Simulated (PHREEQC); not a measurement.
Part of a PHREEQC output (ion-association model, phreeqc.dat) (species under 1e-09 mol/kgw left out):

```
Initial solution 1.

-----------------------------Solution composition------------------------------

	Elements           Molality       Moles

	C(4)              1.472e-05   1.472e-05  Equilibrium with CO2(g)
	Cl                1.400e-03   1.400e-03
	F                 1.376e-03   1.376e-03
	K                 1.100e-03   1.100e-03
	N(-3)             9.200e-05   9.200e-05
	Si                4.600e-05   4.600e-05

----------------------------Description of solution----------------------------

                                       pH  =   3.086      Charge balance
                                       pe  =   4.000
    Specific Conductance (µS/cm,  22°C)  = 477
                        Density (g/cm³)  =   0.99785
                               Volume (L)  =   1.00228
                        Activity of water  =   1.000
                 Ionic strength (mol/kgw)  =   2.053e-03
                       Mass of water (kg)  =   1.000e+00
                 Total alkalinity (eq/kg)  =  -1.584e-03
                       Total CO2 (mol/kg)  =   1.472e-05
                       Temperature (°C)  =  22.00
                  Electrical balance (eq)  =  -4.574e-19
 Percent error, 100*(Cat-|An|)/(Cat+|An|)  =  -0.00
                               Iterations  =  20
                                  Total H  = 1.110145e+02
                                  Total O  = 5.550642e+01

----------------------------Distribution of species----------------------------

                                               Log       Log       Log    mole V
   Species          Molality    Activity  Molality  Activity     Gamma  cm³/mol

   H+              8.589e-04   8.197e-04    -3.066    -3.086    -0.020      0.00
   H2O             5.551e+01   9.999e-01     1.744    -0.000     0.000     18.06
C(4)          1.472e-05
   CO2             1.471e-05   1.472e-05    -4.832    -4.832     0.000     34.29
   HCO3-           8.061e-09   7.676e-09    -8.094    -8.115    -0.021     24.47
Cl            1.400e-03
   Cl-             1.400e-03   1.332e-03    -2.854    -2.876    -0.022     17.99
F             1.376e-03
   HF              7.133e-04   7.136e-04    -3.147    -3.147     0.000     12.36
   F-              6.441e-04   6.125e-04    -3.191    -3.213    -0.022     -1.34
   SiF6-2          2.527e-06   2.075e-06    -5.597    -5.683    -0.086     42.43
   HF2-            1.721e-06   1.637e-06    -5.764    -5.786    -0.022     21.93
K             1.100e-03
   K+              1.100e-03   1.046e-03    -2.959    -2.980    -0.022      8.92
N(-3)         9.200e-05
   NH4+            9.200e-05   8.742e-05    -4.036    -4.058    -0.022     17.88
Si            4.600e-05
   H4SiO4          4.347e-05   4.349e-05    -4.362    -4.362     0.000     52.34
   SiF6-2          2.527e-06   2.075e-06    -5.597    -5.683    -0.086     42.43

------------------------------Saturation indices-------------------------------

  Phase               SI** log IAP   log K(295 K,   1 atm)

  Chalcedony       -0.77     -4.36   -3.59  SiO2
  CO2(g)           -3.40     -4.83   -1.43  CO2	 Pressure   0.0 atm, phi 1.000
  H2(g)           -14.22    -17.31   -3.09  H2
  H2O(g)           -1.58     -0.00    1.58  H2O
  NH3(g)          -12.17    -10.31    1.86  NH3
  O2(g)           -55.87    -58.74   -2.87  O2
  Quartz           -0.34     -4.36   -4.03  SiO2
  SiO2(a)          -1.62     -4.36   -2.74  SiO2
  Sylvite          -6.74     -5.86    0.88  KCl

**For a gas, SI = log10(fugacity). Fugacity = pressure * phi / 1 atm.
  For ideal gases, phi = 1.
```

Task: What share of the F does its main species hold, and what mean charge does dissolved F carry?

Result: HF holds 52 % of the F; over all its species the charge per F is -0.47.

No solid was allowed to form. Species that the database lacks are ignored. SiF6-2 is the database's only silicon fluoride. Rows of some solids may be left out of the saturation table. The pe isn't typed and stays at its default of 4, so the indices of metals, sulfur and redox gases mean little.
